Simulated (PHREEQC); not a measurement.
A solution holds 0.0081 mol/kgw SrCl2, 0.09 mol/kgw Na2SO4 and 0.011 mol/kgw MgSO4, at 25 °C. Closed to the air; pH follows from the charge balance.

The numbers come from PHREEQC with the ion-association model, phreeqc.dat.

Each row changes one thing in this solution. This is a speciation only: nothing precipitates in the calculation.

```
case                               ionic strength (mol/kgw)  Na+ (mol/kgw)  SO4-2 (mol/kgw)  NaSO4- (mol/kgw)  HSO4- (mol/kgw)
---------------------------------  ------------------------  -------------  ---------------  ----------------  ---------------
as made                                               0.264          0.164           0.0742            0.0162          1.95e-7
MgSO4 left out                                        0.246          0.164           0.0701            0.0157          1.56e-7
diluted 100-fold with water                         0.00328        0.00179         0.000981           6.89e-6          7.83e-9
Na2SO4 from 0.09 to 0.099 mol/kgw                     0.285          0.179           0.0805            0.0187          2.02e-7
temperature from 25 to 85 °C                          0.249          0.162           0.0696            0.0180          2.70e-6
SrCl2 left out                                        0.254          0.163           0.0774               [?]          2.00e-7
Na2SO4 from 0.09 to 0.081 mol/kgw                     0.242          0.148           0.0678            0.0138              [?]
```

Task: Fill in the missing entries.

Result: 
- SrCl2 left out, NaSO4- (mol/kgw): 0.0170
- Na2SO4 from 0.09 to 0.081 mol/kgw, HSO4- (mol/kgw): 1.88e-7

Some of these states are supersaturated (in Celestite, for instance). Constants without temperature data keep their 25 °C values here.
